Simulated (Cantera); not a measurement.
A perfectly stirred reactor is fed with 4.33 % C2H6, 15.9 % O2, 79.7 % N2, equivalence ratio 0.95, at 5.00 bar; it is adiabatic with a 798 K inlet, and is followed from long to short residence time, starting on the burning branch (τ in s: 0.23, 0.064, 0.018, 0.005, 0.0014, 0.00039, 0.00011, 3e-05, 8.5e-06).

Computed with Cantera and GRI-Mech 3.0 (53 species, 325 reactions).

x: mole fraction; the columns are a selection and need not sum to one.

| τ (s) | T (K) | x C2H6 | x O2 | x H2 | x NO | x CO2 |
|---|---|---|---|---|---|---|
| 0.23 | 2313 | 2.20e-8 | 0.00871 | 0.00138 | 0.00269 | 0.0795 |
| 0.064 | 2312 | (withheld) | 0.00915 | 0.00143 | (withheld) | 0.0793 |
| 0.018 | 2306 | 2.70e-7 | 0.00991 | 0.00162 | 0.00123 | 0.0785 |
| 0.0050 | 2287 | (withheld) | (withheld) | (withheld) | (withheld) | 0.0766 |
| 0.0014 | 2249 | 3.01e-6 | 0.0133 | 0.00313 | 0.000430 | 0.0729 |
| 0.00039 | 2190 | 9.33e-6 | 0.0163 | 0.00465 | 0.000258 | 0.0676 |
| 0.00011 | 2110 | 2.88e-5 | 0.0205 | 0.00647 | 0.000151 | 0.0607 |
| 3.0e-5 | 1996 | 0.000113 | 0.0281 | 0.00847 | 7.15e-5 | 0.0488 |
| 8.5e-6 | 798 | 0.0433 | 0.159 | <1e-12 | <1e-12 | <1e-12 |

Fill in the missing entries.


- 0.064, x C2H6: 7.79e-8
- 0.064, x NO: 0.00200
- 0.0050, x C2H6: 9.26e-7
- 0.0050, x O2: 0.0112
- 0.0050, x H2: 0.00213
- 0.0050, x NO: 0.000717
